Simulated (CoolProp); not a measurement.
A single-stage vapour-compression cycle with the fluid: evaporating at 304.15 K (dew point), condensing at 364.15 K (bubble point), superheat 0 K, subcooling 8 K, compressor efficiency 0.7, no pressure losses. The same conditions are run with several fluids, on thermodynamics alone (safety and materials aside).

The numbers come from the reference Helmholtz-energy equation of state of each fluid (R142b: Lemmon 2006; n-perfluorobutane: Gao 2022; cis-2-butene: Lemmon 2005; acetone: Lemmon 2006; sulfur dioxide: Gao 2016; R114: Platzer 1990) in CoolProp. The equations of Platzer and Polt are older, rougher fits.

| fluid | cooling COP | pressure ratio | discharge temperature (K) | refrigerating effect (kJ/kg) | volumetric capacity (kJ/m³) |
|---|---|---|---|---|---|
| R142b | 2.65 | 4.29 | 375.3 | 124 | 2230 |
| n-perfluorobutane | 1.40 | 4.55 | 364.1 | 22.4 | 766 |
| cis-2-butene | 2.81 | 4.57 | 376.1 | 260 | 1610 |
| acetone | 3.11 | 7.42 | 401.2 | 412 | 385 |
| sulfur dioxide | 2.89 | 4.82 | 456.3 | 274 | 3590 |
| R114 | 2.51 | 4.56 | 364.2 | 70.9 | 1350 |

The compression ends wet for: n-perfluorobutane; R114.
